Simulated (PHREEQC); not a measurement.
## Sulfide liquor (model solution)

Solution (65 °C): 0.0078 mol NaHS, 0.0018 mol NaCl and 1.7e-05 mol NaAsO2 per kg of water. It is in equilibrium with CO2 at log p = -1 (atm). Otherwise closed; pH follows from the charge balance.

The numbers come from PHREEQC with the ion-association model, wateq4f.dat.

pH: 6.62
ionic strength: 0.00960 mol/kgw
total alkalinity: 7.82 meq/kg

```json
[
 {"species": "Na+", "molality": "0.00960", "activity": "0.00861", "log γ": "-0.047"},
 {"species": "HS-", "molality": "0.00422", "activity": "0.00377", "log γ": "-0.049"},
 {"species": "HCO3-", "molality": "0.00356", "activity": "0.00321", "log γ": "-0.046"},
 {"species": "H2S", "molality": "0.00355", "activity": "0.00356", "log γ": "0.001"},
 {"species": "Cl-", "molality": "0.00180", "activity": "0.00161", "log γ": "-0.048"},
 {"species": "CO2", "molality": "0.00152", "activity": "0.00153", "log γ": "0.001"}
]
```

Precipitation was switched off in this run. At this temperature some constants are extrapolated from 25 °C, and those without enthalpy data are left unchanged. The polysulfide entries of wateq4f.dat were taken out for this run.
